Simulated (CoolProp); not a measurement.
A single-stage vapour-compression cycle with the fluid: evaporating at 233.15 K (dew point), condensing at 257.15 K (bubble point), superheat 0 K, subcooling 0 K, compressor efficiency 0.8, no pressure losses. The same conditions are run with several fluids, on thermodynamics alone (safety and materials aside).

Computed with CoolProp (reference Helmholtz-energy equation of state of each fluid (CH3F (R41): Lemmon 2006; propane: Lemmon 2009; C2F6 (R116): Lemmon 2006; R152A: Outcalt 1996; ethane: Bücker 2006; 1-butene: Lemmon 2005)).

```csv
fluid,cooling COP,pressure ratio,discharge temperature (K),refrigerating effect (kJ/kg),volumetric capacity (kJ/m³)
CH3F (R41),6.78,2.24,288.9,372,4280
propane,7.11,2.54,271.5,368,968
C2F6 (R116),6.12,2.18,259.3,70.6,3180
R152A,7.17,3.02,281.3,305,503
ethane,6.58,2.04,274.7,340,4780
1-butene,7.21,3.13,272.8,372,239
```
